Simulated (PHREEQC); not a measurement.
1.8 g of hydrous ferric oxide (600 m²/g; 0.2 weak and 0.005 strong sites per Fe, Dzombak-Morel constants, diffuse double layer) in 1 kg of water with 0.001 mol/kgw of an inert sodium salt and 0.0028 mol NaH2PO4, 0.00017 mol Na2HAsO4 and 6e-06 mol NiCl2, at 25 °C; the pH is set by adding NaOH or the inert anion's acid. Oxygen alone is held at its pressure in air (log pO2 = -0.68). The system is closed to CO2. Precipitation was switched off in this run.

Base run: PHREEQC, ion-association model, wateq4f.dat. Each further column changes one thing. The table gives As sorbed (%).

```
pH      base  no electrostatic term (-no_edl)  background salt from 0.001 to 0.0001 mol/kgw  0.0038 mol/kgw CuCl2 added
-----  -----  -------------------------------  --------------------------------------------  --------------------------
4      100.0                             99.4                                         100.0                       100.0
5.33    99.8                                ?                                          99.8                           ?
6       99.4                             99.7                                          99.4                           ?
6.67    98.1                             99.8                                          98.1                           ?
8       90.1                            100.0                                          90.1                           ?
9.33    75.6                            100.0                                          75.2                        99.7
10      70.6                            100.0                                          69.9                        99.9
10.67   48.5                            100.0                                          47.4                        99.9
12       4.3                            100.0                                           4.2                           ?
```

Question: What belongs in the gaps?

Answer: 
- 5.33, no electrostatic term (-no_edl): 99.5
- 5.33, 0.0038 mol/kgw CuCl2 added: 98.5
- 6, 0.0038 mol/kgw CuCl2 added: 93.5
- 6.67, 0.0038 mol/kgw CuCl2 added: 89.1
- 8, 0.0038 mol/kgw CuCl2 added: 97.2
- 12, 0.0038 mol/kgw CuCl2 added: 83.4

H3PO4, which wateq4f.dat lacks, is added to it with the constant of phreeqc.dat. The database has no phosphate complexes of Ni. The database has no arsenate complexes of Ni. In at least one series the solution becomes supersaturated in solids that the run did not let form, among them Ni(OH)2. The database has no phosphate complexes of Cu, Ni. The database has no arsenate complexes of Cu, Ni. The database's constant for dissolved Cu(OH)2 is higher than later reviews accept.
